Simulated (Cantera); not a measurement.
Standard-state values (1 bar) from the NASA 1993 polynomials, evaluated with Cantera. Values are per mole of reaction as written; species without (g) are pure solids or liquids, kept so even where they would boil at 1 bar.

4 Ca + SF₆(g) = 3 CaF₂ + CaS

| T (K) | ΔH° (kJ) | ΔS° (J/K) | ΔG° (kJ) | log10 K | condensed phases |
|---|---|---|---|---|---|
| 300 | … | … | … | … | Ca(s), CaF₂(s), CaS(s) |
| 2025 | -2768.0 | -77.2 | -2611.6 | 67.36 | Ca(l), CaF₂(l), CaS(s) |
| 2075 | … | … | … | … | Ca(l), CaF₂(l), CaS(s) |
| 2125 | -2763.0 | -74.8 | -2603.9 | 64.01 | Ca(l), CaF₂(l), CaS(s) |
| 2175 | -2760.5 | -73.7 | -2600.2 | 62.45 | Ca(l), CaF₂(l), CaS(s) |
| 2225 | … | … | … | … | Ca(l), CaF₂(l), CaS(s) |
| 2275 | -2755.5 | -71.4 | -2593.0 | 59.53 | Ca(l), CaF₂(l), CaS(s) |
| 2325 | … | … | … | … | Ca(l), CaF₂(l), CaS(s) |

Task: Fill in the missing entries.

Result: 
- 300, ΔH° (kJ): -2930.3
- 300, ΔS° (J/K): -199.1
- 300, ΔG° (kJ): -2870.6
- 300, log10 K: 499.81
- 2075, ΔH° (kJ): -2765.5
- 2075, ΔS° (J/K): -76.0
- 2075, ΔG° (kJ): -2607.7
- 2075, log10 K: 65.64
- 2225, ΔH° (kJ): -2758.0
- 2225, ΔS° (J/K): -72.5
- 2225, ΔG° (kJ): -2596.6
- 2225, log10 K: 60.96
- 2325, ΔH° (kJ): -2752.9
- 2325, ΔS° (J/K): -70.3
- 2325, ΔG° (kJ): -2589.4
- 2325, log10 K: 58.17
